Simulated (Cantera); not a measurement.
Input (Python, Cantera) and output of one run.

```python
import numpy as np
import cantera as ct

gas_names = [...]  # 139 gases of nasa_gas.yaml made of C, Cu, H, N, O
cond_names = """
    C(gr) C6H6(L) C7H8(L) C8H18(L),n-octa Cu(cr) Cu(L) CuO(s) CuO2H2(s) Cu2O(s) Cu2O(L) H2O(s) H2O(L)
""".split()


# ... load() reads the species with a 1 bar reference pressure and builds the phases ...
atoms = {
    'Cu': {'Cu': 1},
    'NH3': {'N': 1, 'H': 3},
    'CO': {'C': 1, 'O': 1},
}
top_T = {'C(gr)': 4500, 'CuO(s)': 1390}  # K; cautious upper limits of use, not melting points


# ... equilibrate(T, P, feed) seeds the gas with the atoms and calls Mixture.equilibrate('TP', solver="vcs", rtol=1e-11, max_steps=5000) ...
results = []
feed = {'Cu': 1, 'NH3': 0.49, 'CO': 49}  # mol
T = 1325  # K
P = 1333.22  # Pa
mix = equilibrate(T, P, feed)
results.append((T, P, feed, dict(zip(mix.species_names, mix.species_moles))))
x = sorted(zip(gas.X, gas.species_names), reverse=True)
print(f"T = {T:g} K  P = {P:g} Pa  gas = {mix.phase_moles(0):.4g} mol")
print("   x: " + "  ".join(f"{s} {v:.3e}" for v, s in x if v > 1e-06))
print("   condensed (mol): " + ("  ".join(f"{mix.phase(i).name} {mix.phase_moles(i):.4g}"
      for i in range(1, mix.n_phases) if mix.phase_moles(i) > 1e-12) or "none"))
```

Output:

```
T = 1325 K  P = 1333.22 Pa  gas = 49.98 mol
   x: CO 9.803e-01  H2 1.470e-02  N2 4.901e-03  CO2 4.948e-05  Cu 2.107e-05  HCN 2.214e-06  H 1.717e-06  H2O 1.383e-06
   condensed (mol): C(gr) 0.002428  Cu(cr) 0.9989
```

Equilibrium computed with Cantera from the NASA thermochemical tables; the gas is ideal and each condensed phase is pure.
